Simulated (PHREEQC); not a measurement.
PHREEQC input (ion-association model, phreeqc.dat):

```
SOLUTION 1
  temp 60
  units mol/kgw
  pH 7 charge
  Cl 0.023
  S(6) 0.00071
  Li 0.00108
  Mn(2) 0.00017
END
```

Output (species under 1e-12 mol/kgw left out):

```
Initial solution 1.

-----------------------------Solution composition------------------------------

	Elements           Molality       Moles

	Cl                2.300e-02   2.300e-02
	Li                1.080e-03   1.080e-03
	Mn(2)             1.700e-04   1.700e-04
	S(6)              7.100e-04   7.100e-04

----------------------------Description of solution----------------------------

                                       pH  =   1.706      Charge balance
                                       pe  =   4.000
    Specific Conductance (µS/cm,  60°C)  = 16627
                        Density (g/cm³)  =   0.98367
                               Volume (L)  =   1.01754
                        Activity of water  =   0.999
                 Ionic strength (mol/kgw)  =   2.423e-02
                       Mass of water (kg)  =   1.000e+00
                 Total alkalinity (eq/kg)  =  -2.300e-02
                       Temperature (°C)  =  60.00
                  Electrical balance (eq)  =  -1.538e-12
 Percent error, 100*(Cat-|An|)/(Cat+|An|)  =  -0.00
                               Iterations  =   9
                                  Total H  = 1.110354e+02
                                  Total O  = 5.550906e+01

----------------------------Distribution of species----------------------------

                                               Log       Log       Log    mole V
   Species          Molality    Activity  Molality  Activity     Gamma  cm³/mol

   H+              2.248e-02   1.967e-02    -1.648    -1.706    -0.058      0.00
   OH-             5.786e-12   4.903e-12   -11.238   -11.310    -0.072     -3.76
   H2O             5.551e+01   9.992e-01     1.744    -0.000     0.000     18.32
Cl            2.300e-02
   Cl-             2.299e-02   1.952e-02    -1.638    -1.709    -0.071     18.22
   MnCl+           8.136e-06   6.966e-06    -5.090    -5.157    -0.067      1.18
   MnCl2           5.903e-08   5.936e-08    -7.229    -7.226     0.002     57.30
   MnCl3-          3.728e-10   3.192e-10    -9.429    -9.496    -0.067     41.76
Li            1.080e-03
   Li+             1.080e-03   9.300e-04    -2.967    -3.032    -0.065     -2.05
   LiSO4-          4.686e-07   4.012e-07    -6.329    -6.397    -0.067     (0)
Mn(2)         1.700e-04
   Mn+2            1.590e-04   8.759e-05    -3.799    -4.058    -0.259    -19.45
   MnCl+           8.136e-06   6.966e-06    -5.090    -5.157    -0.067      1.18
   MnSO4           2.783e-06   2.798e-06    -5.556    -5.553     0.002     12.23
   MnCl2           5.903e-08   5.936e-08    -7.229    -7.226     0.002     57.30
   MnCl3-          3.728e-10   3.192e-10    -9.429    -9.496    -0.067     41.76
   MnOH+           1.716e-12   1.469e-12   -11.765   -11.833    -0.067     (0)
S(6)          7.100e-04
   HSO4-           5.224e-04   4.451e-04    -3.282    -3.352    -0.070     41.54
   SO4-2           1.843e-04   9.883e-05    -3.734    -4.005    -0.271     16.65
   MnSO4           2.783e-06   2.798e-06    -5.556    -5.553     0.002     12.23
   LiSO4-          4.686e-07   4.012e-07    -6.329    -6.397    -0.067     (0)

------------------------------Saturation indices-------------------------------

  Phase               SI** log IAP   log K(333 K,   1 atm)

  H2(g)           -11.56    -14.70   -3.14  H2
  H2O(g)           -0.71     -0.00    0.71  H2O
  Hausmannite     -43.81      9.47   53.28  Mn3O4
  Manganite       -20.28      5.06   25.34  MnOOH
  O2(g)           -49.81    -52.88   -3.06  O2
  Pyrochroite     -15.85     -0.65   15.20  Mn(OH)2
  Pyrolusite      -25.60     10.77   36.37  MnO2:H2O

**For a gas, SI = log10(fugacity). Fugacity = pressure * phi / 1 atm.
  For ideal gases, phi = 1.
```

This is a speciation only: nothing precipitates in the calculation. Complexes and solids missing from the database can't appear. At this temperature some constants are extrapolated from 25 °C, and those without enthalpy data are left unchanged. Rows of some solids may be left out of the saturation table. The pe isn't typed and stays at its default of 4, so the indices of metals, sulfur and redox gases mean little. Solids whose constants lack an enthalpy keep their 25 °C log K in the table.
